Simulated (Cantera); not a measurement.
A Cantera script and its output.

```python
import numpy as np
import cantera as ct

gas = ct.Solution("gri30.yaml")
gas.TPX = 350, 13332, {'C2H4': 1, 'O2': 4.05, 'N2': 15.2}
flame = ct.FreeFlame(gas, width=0.16)
flame.set_refine_criteria(ratio=3, slope=0.08, curve=0.16)
flame.transport_model = "mixture-averaged"
flame.solve(loglevel=0, auto=True)
z, T = flame.grid, flame.T
thick = (T[-1] - T[0]) / np.gradient(T, z).max()
show = ['C2H4', 'O2', 'CH3', 'H2O2', 'NO2', 'C2H2']
print(f"laminar burning velocity  {flame.velocity[0] * 100:.3f} cm/s")
print(f"burnt temperature         {T[-1]:.1f} K")
print(f"thermal thickness         {thick * 1e3:.4f} mm")
print(f"grid points               {len(z)}")
z0 = z[flame.heat_release_rate.argmax()]
print(f"{'z/mm':>9s}{'T/K':>9s}{'u/(m/s)':>9s}" + "".join(f"{s:>11s}" for s in show))
rows = []
for k in (-3, -2, -1.5, -1, -0.5, -0.25, 0, 0.25, 0.5, 1, 2, 4, 8):
    zz = z0 + k * thick
    rows.append([k * thick, np.interp(zz, z, T), np.interp(zz, z, flame.velocity),
                 *(np.interp(zz, z, flame.X[gas.species_index(s)]) for s in show)])
    print(f"{rows[-1][0] * 1e3:9.3f}{rows[-1][1]:9.1f}{rows[-1][2]:9.3f}" + "".join(f"{x:11.3e}" for x in rows[-1][3:]))
```

Output:

```
laminar burning velocity  100.424 cm/s
burnt temperature         2097.0 K
thermal thickness         1.9559 mm
grid points               159
     z/mm      T/K  u/(m/s)       C2H4         O2        CH3       H2O2        NO2       C2H2
   -5.868    350.0    1.004  4.938e-02  2.000e-01  3.480e-10  8.827e-10  8.218e-14  2.043e-10
   -3.912    350.1    1.005  4.936e-02  1.999e-01  8.146e-09  2.857e-08  4.369e-12  9.313e-09
   -2.934    350.9    1.008  4.933e-02  1.997e-01  4.566e-08  2.369e-07  4.499e-11  1.016e-07
   -1.956    361.3    1.040  4.912e-02  1.988e-01  4.297e-07  3.088e-06  7.969e-10  2.151e-06
   -0.978    608.7    1.773  4.224e-02  1.815e-01  1.289e-04  2.870e-05  6.762e-09  1.246e-04
   -0.489   1012.2    2.990  2.616e-02  1.483e-01  5.082e-04  3.152e-05  2.785e-09  5.146e-04
    0.000   1390.3    4.157  7.820e-03  1.104e-01  5.380e-04  7.059e-06  1.233e-09  7.814e-04
    0.489   1566.4    4.706  7.712e-04  8.658e-02  1.213e-04  2.837e-07  2.843e-10  2.001e-04
    0.978   1609.0    4.830  2.993e-05  7.590e-02  8.479e-06  1.545e-07  1.020e-10  1.063e-05
    1.956   1639.9    4.901  3.993e-08  6.775e-02  4.148e-08  1.424e-07  1.142e-10  1.656e-08
    3.912   1680.3    4.994  1.005e-12  6.242e-02  9.172e-12  1.226e-07  1.578e-10  5.114e-13
    7.823   1731.0    5.121  1.455e-18  5.992e-02  1.489e-16  9.706e-08  2.589e-10  9.595e-19
   15.647   1796.4    5.290  5.991e-26  5.862e-02  1.235e-17  6.968e-08  4.656e-10  2.192e-24
```

Computed with Cantera and GRI-Mech 3.0 (53 species, 325 reactions). GRI-Mech 3.0 was tuned for natural gas; its chemistry of ethylene as a main component is partial and can be far from experiment. Burning velocities carry a grid error of a few per cent, more on coarse grids.
